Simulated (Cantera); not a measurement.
Feed: 1 mol CO, 0.018 mol NH₃, held at 0.100 bar.

Equilibrium computed with Cantera from the NASA thermochemical tables; the gas is ideal and each condensed phase is pure. Candidate condensed phases: C, C₆H₆, C₇H₈, C₈H₁₈, H₂O; 136 gas species. The numbers say what is thermodynamically allowed, not how fast it happens. All values below are at 1450 °C.

Base state: CO 0.965, H₂ 0.0260, N₂ 0.00867, H 9.30e-5, HCN 2.69e-5, CO₂ 2.61e-5 (mole fractions); condensed: gas only.

**Question.** What changes in the equilibrium state with this change: CO replaced by C₂H₂?

**Answer.** 
| species | before | after |
|---|---|---|
| H₂ | 0.0260 | 0.990 |
| N₂ | 0.00867 | 0.00849 |
| H | 9.30e-5 | 0.000574 |
| CO | 0.965 | 0 |
| CO₂ | 2.61e-5 | 0 |
| CH₄ | 2.93e-8 | 9.87e-5 |
| C₂H₂ (acetylene) | 4.38e-7 | 8.96e-5 |
| HNC | 8.51e-7 | 1.20e-5 |
| HCN | 2.69e-5 | 0.000380 |
| C(graphite), mol | 0 | 2.00 |
